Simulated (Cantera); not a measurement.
What does this Cantera script print?

```python
import numpy as np
import cantera as ct

gas_names = """
    B2O3 H2O2 O2 HBO2 O3 O H
""".split()
cond_names = """
    B(b) B(L)
""".split()


def load(file, names, dense=False):
    # The tables refer to 1 bar. Condensed volumes are neglected.
    table = {s.name: s for s in ct.Species.list_from_file(file)}
    out = []
    for n in names:
        d = dict(table[n].input_data)
        d["thermo"] = dict(d["thermo"], **{"reference-pressure": 1e5})
        if dense:
            d["equation-of-state"] = {"model": "constant-volume", "density": "1e6 g/cm^3"}
        out.append(ct.Species.from_dict(d))
    return out


species = {s.name: s for s in load("nasa_gas.yaml", gas_names) + load("nasa_condensed.yaml", cond_names)}
# Each term lists the table entries of one substance; the one whose range holds T is used.
reactions = {
    '2 B2O3(g) + 2 H2O2(g) = O2(g) + 4 HBO2(g)':
        [(-2, ['B2O3']), (-2, ['H2O2']), (1, ['O2']), (4, ['HBO2'])],
    'B2O3(g) = 2 B + O3(g)':
        [(-1, ['B2O3']), (2, ['B(b)', 'B(L)']), (1, ['O3'])],
    '2 HBO2(g) = O(g) + 2 H(g) + B2O3(g)':
        [(-2, ['HBO2']), (1, ['O']), (2, ['H']), (1, ['B2O3'])],
}


def pick(names, T):
    return next(species[n] for n in names if species[n].thermo.min_temp <= T <= species[n].thermo.max_temp)


results = []
for label, terms in reactions.items():
    print(label)
    print("     T/K   dH/kJ  dS/(J/K)   dG/kJ   log10 K")
    for T in [2148, 2198, 2248, 2298, 2348, 2398, 2448, 2498]:
        used = [(nu, pick(names, T)) for nu, names in terms]
        dH = sum(nu * s.thermo.h(T) for nu, s in used) / 1e6
        dS = sum(nu * s.thermo.s(T) for nu, s in used) / 1e3
        dG = dH - T * dS / 1e3
        logK = -dG * 1e6 / (ct.gas_constant * T * np.log(10))
        results.append((label, T, dH, dS, dG, logK, [s.name for _, s in used]))
        print(f"{T:8g} {dH:8.1f} {dS:8.1f} {dG:8.1f} {logK:8.2f}")
```

It prints:

```
2 B2O3(g) + 2 H2O2(g) = O2(g) + 4 HBO2(g)
     T/K   dH/kJ  dS/(J/K)   dG/kJ   log10 K
    2148   -326.3     93.4   -526.9    12.81
    2198   -326.8     93.1   -531.6    12.63
    2248   -327.4     92.9   -536.2    12.46
    2298   -327.9     92.7   -540.9    12.29
    2348   -328.5     92.4   -545.5    12.13
    2398   -329.0     92.2   -550.1    11.98
    2448   -329.5     92.0   -554.7    11.84
    2498   -330.1     91.8   -559.3    11.69
B2O3(g) = 2 B + O3(g)
     T/K   dH/kJ  dS/(J/K)   dG/kJ   log10 K
    2148    999.5    -16.8   1035.6   -25.18
    2198   1000.9    -16.2   1036.4   -24.63
    2248   1002.3    -15.5   1037.2   -24.10
    2298   1003.9    -14.8   1037.9   -23.59
    2348   1005.5    -14.1   1038.7   -23.11
    2398   1107.6     29.3   1037.3   -22.59
    2448   1109.5     30.1   1035.8   -22.10
    2498   1111.3     30.8   1034.3   -21.63
2 HBO2(g) = O(g) + 2 H(g) + B2O3(g)
     T/K   dH/kJ  dS/(J/K)   dG/kJ   log10 K
    2148   1014.9    253.3    470.8   -11.45
    2198   1015.5    253.6    458.1   -10.89
    2248   1016.0    253.8    445.4   -10.35
    2298   1016.6    254.1    432.7    -9.84
    2348   1017.2    254.3    420.0    -9.34
    2398   1017.7    254.5    407.3    -8.87
    2448   1018.3    254.8    394.6    -8.42
    2498   1018.8    255.0    381.8    -7.98
```

Cantera with NASA thermochemical tables; ideal gases at 1 bar, condensed phases pure. Condensed species are held in their standard states even where they would react or evaporate.
